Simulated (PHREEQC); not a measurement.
Solution (25 °C): 0.019 mol Pb(NO3)2, 0.27 mol CuCl2, 0.026 mol HCl and 0.12 mol Na2SO4 per kg of water. Closed to the air; pH follows from the charge balance.

Model: ion-association model, wateq4f.dat, run in PHREEQC.

Problem. The ionic strength comes out as 0.868 mol/kgw. What activity coefficients do SO4-2, HSO4-, PbCl4-2, PbCl+, H+ get?

Solution. SO4-2 0.16, HSO4- 0.63, PbCl4-2 0.35, PbCl+ 0.77, H+ 0.75.

No solid was allowed to form. Examples of supersaturated solids here: Anglesite, Cotunnite. Others may be too. The ionic strength is past about 0.7 mol/kgw, beyond the range of this activity model, so the values are rough. Species that the database lacks are ignored.
